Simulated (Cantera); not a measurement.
**Thermal oxidation and active oxidation of silicon: Si + CO2 + N2**

A closed system holds: 1 mol Si, 0.048 mol CO2, 77 mol N2.

Method: chemical equilibrium by Gibbs-energy minimisation in Cantera with the NASA 1993 tables (ideal gas, pure condensed phases). Candidate condensed phases: C, Si, SiC, SiO2, Si2N2O, Si3N4; 34 gas species. N2 is the only nitrogen source here; it is nearly inert below about 1500 K, so the nitride shown seldom forms there in practice. Mutual solubility and eutectic melting of coexisting phases are not modelled. Kinetics and transport are ignored.

Q: Map the stable condensed phases over T = 975, 1075, 1175, 1275, 1375, 1475, 1575, 1675, 1775, 1875, 1975, 2075 K and P in Pa = 0.10, 1, 10, 100, 1000, 10000, 100000, 1000000.

A: 
```
T in K \ P in Pa
            0.10       1      10     100    1000   10000  100000 1000000
   2075        A       A       A       A       B       C       D       E
   1975        A       A       A       A       C       C       D       E
   1875        A       A       A       C       C       F       E       E
   1775        A       A       G       C       F       D       E       E
   1675        A       G       C       C       F       E       E       H
   1575        G       C       C       F       E       E       H       H
   1475        C       C       F       I       I       H       H       H
   1375        C       F       I       I       I       H       H       H
   1275        I       I       I       I       H       H       H       H
   1175        I       I       I       H       H       H       H       H
   1075        I       I       H       H       H       H       H       H
    975        H       H       H       H       H       H       H       H
```
A: gas only; B: Si; C: Si + SiC; D: Si3N4; E: Si2N2O + Si3N4; F: SiC + Si3N4; G: SiC; H: C + Si2N2O + Si3N4; I: SiC + Si2N2O + Si3N4.
